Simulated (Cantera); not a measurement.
Reactions in the system C-H-O-Ta

Cantera with NASA thermochemical tables; ideal gases at 1 bar, condensed phases pure. Values are per mole of reaction as written; species without (g) are pure solids or liquids, kept so even where they would boil at 1 bar. TaC: taken at fixed stoichiometry.

9 TaC + 5 O3(g) + 3 CH3OH(g) → 9 TaO2(g) + 6 C2H2(g)

| T (K) | ΔH° (kJ) | ΔS° (J/K) | ΔG° (kJ) | log10 K |
|---|---|---|---|---|
| 1098 | 703.6 | 1368.0 | -798.5 | 37.98 |
| 1123 | 701.0 | 1365.7 | -832.6 | 38.73 |
| 1148 | 698.4 | 1363.4 | -866.8 | 39.44 |
| 1173 | 695.8 | 1361.1 | -900.8 | 40.11 |
| 1198 | 693.1 | 1358.9 | -934.8 | 40.76 |
| 1223 | 690.4 | 1356.6 | -968.8 | 41.38 |
| 1248 | 687.6 | 1354.4 | -1002.6 | 41.96 |
| 1273 | 684.8 | 1352.2 | -1036.5 | 42.53 |
